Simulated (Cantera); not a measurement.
Input: 1 mol c-C4F8, 0.035 mol Si, held at 2525 K and 0.760 bar.

These are equilibrium values from Cantera (NASA tables, ideal gas, pure condensed phases), not measurements of a reactor. The feed counts by its element totals alone. The tables' values for C2F4, SiF3 are old estimates; treat these amounts as uncertain. Gases not in the tables: C2F6 and larger saturated fluorocarbons. The numbers say what is thermodynamically allowed, not how fast it happens.

| species | before | after |
|---|---|---|
| F | 0.0641 | 0.467 |
| CF2 | 0.299 | 0.458 |
| CF4 | 0.587 | 0.0400 |
| CF | 0.00226 | 0.0164 |
| CF3 | 0.0342 | 0.0111 |
| SiF4 | 0.0138 | 0.00705 |
| C | 3.08e-7 | 1.06e-5 |
| C3 | 9.61e-7 | 3.32e-5 |
| C2F4 | 0.000111 | 7.56e-6 |
| SiF3 | 1.73e-5 | 4.18e-5 |
| C2F2 | 3.38e-5 | 5.19e-5 |
| C(graphite), mol | 1.67 | 1.40 |
Gas species are given as mole fractions.

Which change was made?
A. temperature from 2525 K to 1223 K
B. Si from 0.035 to 1.5 mol
C. Si from 0.035 to 0.19 mol
D. pressure from 0.760 bar to 22.0 mbar

D, pressure from 0.760 bar to 22.0 mbar. The tables' values for SiF3 are old estimates; treat these amounts as uncertain
